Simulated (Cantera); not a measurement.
Standard-state values (1 bar) from the NASA 1993 polynomials, evaluated with Cantera. Values are per mole of reaction as written; species without (g) are pure solids or liquids, kept so even where they would boil at 1 bar.

**Question.** Between 300 and 1575 K, where is each reaction favourable under standard conditions?
- C2H2(g) + 4 OH(g) + 2 Al = C2H5OH(g) + Al2O3

**Answer.** 
- C2H2(g) + 4 OH(g) + 2 Al = C2H5OH(g) + Al2O3: ΔG° is -2098 kJ at 300 K and -1211 kJ at 1575 K; it stays negative (K > 1). ΔH° is -2315 kJ and ΔS° -701 J/K at 1575 K.
